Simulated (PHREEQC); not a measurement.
0.062 g of hydrous ferric oxide (600 m²/g; 0.2 weak and 0.005 strong sites per Fe, Dzombak-Morel constants, diffuse double layer) in 1 kg of water with 0.1 mol/kgw of an inert sodium salt and 4.5e-06 mol MnCl2 and 7.5e-06 mol CaCl2, at 25 °C; the pH is set by adding NaOH or the inert anion's acid. No oxygen is let in. The system is closed to CO2. No solid was allowed to form.

Base run: PHREEQC, ion-association model, wateq4f.dat. Each further column changes one thing. The table gives Mn sorbed (%).

```json
[
 {"pH": "4", "base": "0.0", "no electrostatic term (-no_edl)": "0.0", "background salt from 0.1 to 0.01 mol/kgw": "0.0", "oxide from 0.062 to 0.31 g/kgw": "0.0", "0.00061 mol/kgw CdCl2 added": "0.0"},
 {"pH": "4.38", "base": "0.0", "no electrostatic term (-no_edl)": "0.0", "background salt from 0.1 to 0.01 mol/kgw": "0.0", "oxide from 0.062 to 0.31 g/kgw": "0.0", "0.00061 mol/kgw CdCl2 added": "0.0"},
 {"pH": "4.75", "base": "0.0", "no electrostatic term (-no_edl)": "0.0", "background salt from 0.1 to 0.01 mol/kgw": "0.0", "oxide from 0.062 to 0.31 g/kgw": "0.0", "0.00061 mol/kgw CdCl2 added": "0.0"},
 {"pH": "5.5", "base": "0.1", "no electrostatic term (-no_edl)": "0.3", "background salt from 0.1 to 0.01 mol/kgw": "0.1", "oxide from 0.062 to 0.31 g/kgw": "0.6", "0.00061 mol/kgw CdCl2 added": "0.1"},
 {"pH": "5.88", "base": "0.6", "no electrostatic term (-no_edl)": "1.6", "background salt from 0.1 to 0.01 mol/kgw": "0.6", "oxide from 0.062 to 0.31 g/kgw": "2.9", "0.00061 mol/kgw CdCl2 added": "0.1"},
 {"pH": "6.25", "base": "2.5", "no electrostatic term (-no_edl)": "7.1", "background salt from 0.1 to 0.01 mol/kgw": "2.6", "oxide from 0.062 to 0.31 g/kgw": "11.4", "0.00061 mol/kgw CdCl2 added": "0.2"},
 {"pH": "6.62", "base": "9.4", "no electrostatic term (-no_edl)": "22.7", "background salt from 0.1 to 0.01 mol/kgw": "10.4", "oxide from 0.062 to 0.31 g/kgw": "34.8", "0.00061 mol/kgw CdCl2 added": "(withheld)"},
 {"pH": "7.38", "base": "50.8", "no electrostatic term (-no_edl)": "65.2", "background salt from 0.1 to 0.01 mol/kgw": "55.5", "oxide from 0.062 to 0.31 g/kgw": "91.0", "0.00061 mol/kgw CdCl2 added": "2.0"},
 {"pH": "7.75", "base": "71.7", "no electrostatic term (-no_edl)": "(withheld)", "background salt from 0.1 to 0.01 mol/kgw": "76.5", "oxide from 0.062 to 0.31 g/kgw": "97.8", "0.00061 mol/kgw CdCl2 added": "2.8"},
 {"pH": "8.12", "base": "87.7", "no electrostatic term (-no_edl)": "(withheld)", "background salt from 0.1 to 0.01 mol/kgw": "91.3", "oxide from 0.062 to 0.31 g/kgw": "(withheld)", "0.00061 mol/kgw CdCl2 added": "3.5"},
 {"pH": "8.5", "base": "96.3", "no electrostatic term (-no_edl)": "93.6", "background salt from 0.1 to 0.01 mol/kgw": "97.7", "oxide from 0.062 to 0.31 g/kgw": "99.9", "0.00061 mol/kgw CdCl2 added": "3.9"},
 {"pH": "9.25", "base": "99.7", "no electrostatic term (-no_edl)": "97.3", "background salt from 0.1 to 0.01 mol/kgw": "(withheld)", "oxide from 0.062 to 0.31 g/kgw": "100.0", "0.00061 mol/kgw CdCl2 added": "4.4"},
 {"pH": "9.62", "base": "99.9", "no electrostatic term (-no_edl)": "97.7", "background salt from 0.1 to 0.01 mol/kgw": "100.0", "oxide from 0.062 to 0.31 g/kgw": "100.0", "0.00061 mol/kgw CdCl2 added": "4.9"},
 {"pH": "10", "base": "100.0", "no electrostatic term (-no_edl)": "97.8", "background salt from 0.1 to 0.01 mol/kgw": "100.0", "oxide from 0.062 to 0.31 g/kgw": "100.0", "0.00061 mol/kgw CdCl2 added": "5.9"}
]
```

Problem. Fill in the missing entries.

Solution. 
- 6.62, 0.00061 mol/kgw CdCl2 added: 0.4
- 7.75, no electrostatic term (-no_edl): 79.1
- 8.12, no electrostatic term (-no_edl): 88.3
- 8.12, oxide from 0.062 to 0.31 g/kgw: 99.5
- 9.25, background salt from 0.1 to 0.01 mol/kgw: 99.8

 In at least one series the solution becomes supersaturated in solids that the run did not let form, among them Cd(OH)2.
